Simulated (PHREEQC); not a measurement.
PHREEQC input (Pitzer model, pitzer.dat):

```
SOLUTION 1
  temp 25
  units mol/kgw
  pH 7 charge
  Cl 0.79
  Li 0.79
  Si 0.0018
  C(4) 1 CO2(g) -3.4
END
```

Output:

```
Initial solution 1.

-----------------------------Solution composition------------------------------

	Elements           Molality       Moles

	C(4)              1.735e-05   1.735e-05  Equilibrium with CO2(g)
	Cl                7.900e-01   7.900e-01
	Li                7.900e-01   7.900e-01
	Si                1.800e-03   1.800e-03

----------------------------Description of solution----------------------------

                                       pH  =   5.427      Charge balance
                                       pe  =   4.000
    Specific Conductance (µS/cm,  25°C)  = 60008
                        Density (g/cm³)  =   1.01595
                               Volume (L)  =   1.01743
                        Activity of water  =   0.972
                 Ionic strength (mol/kgw)  =   7.900e-01
                       Mass of water (kg)  =   1.000e+00
                 Total alkalinity (eq/kg)  =   1.981e-15
                       Total CO2 (mol/kg)  =   1.735e-05
                       Temperature (°C)  =  25.00
                  Electrical balance (eq)  =  -2.176e-11
 Percent error, 100*(Cat-|An|)/(Cat+|An|)  =  -0.00
                               Iterations  =  22
                         Gamma iterations  =   4
                      Osmotic coefficient  =   0.99319
                         Density of water  =   0.99704
                                  Total H  = 1.110196e+02
                                  Total O  = 5.551346e+01

----------------------------Distribution of species----------------------------

                                                    MacInnes  MacInnes
                                MacInnes       Log       Log       Log    mole V
   Species          Molality    Activity  Molality  Activity     Gamma  cm³/mol

   H+              3.911e-06   3.743e-06    -5.408    -5.427    -0.019      0.00
   OH-             6.229e-09   2.629e-09    -8.206    -8.580    -0.375     -2.44
   H2O             5.551e+01   9.721e-01     1.744    -0.012     0.000     18.07
C(4)          1.735e-05
   CO2             1.365e-05   1.355e-05    -4.865    -4.868    -0.003     34.43
   HCO3-           3.691e-06   1.603e-06    -5.433    -5.795    -0.362     26.86
   CO3-2           5.960e-10   1.961e-11    -9.225   -10.708    -1.483     -0.07
Cl            7.900e-01
   Cl-             7.900e-01   4.887e-01    -0.102    -0.311    -0.209     18.85
Li            7.900e-01
   Li+             7.900e-01   7.299e-01    -0.102    -0.137    -0.034     -0.66
Si            1.800e-03
   H4SiO4          1.800e-03   2.229e-03    -2.745    -2.652     0.093     52.08
   H3SiO4-         2.120e-07   8.780e-08    -6.674    -7.057    -0.383     28.78
   H2SiO4-2        4.699e-14   1.596e-15   -13.328   -14.797    -1.469     (0)

------------------------------Saturation indices-------------------------------

  Phase               SI** log IAP   log K(298 K,   1 atm)

  Chalcedony        0.92     -2.63   -3.55  SiO2
  CO2(g)           -3.40     -4.87   -1.47  CO2	 Pressure   0.0 atm, phi 1.000
  H2O(g)           -1.52     -0.01    1.50  H2O
  Quartz            1.35     -2.63   -3.98  SiO2
  SiO2(a)           0.03     -2.63   -2.66  SiO2

**For a gas, SI = log10(fugacity). Fugacity = pressure * phi / 1 atm.
  For ideal gases, phi = 1.
```

Precipitation was switched off in this run. Species that the database lacks are ignored. Rows of some solids may be left out of the saturation table. The pe isn't typed and stays at its default of 4, so the indices of metals, sulfur and redox gases mean little.
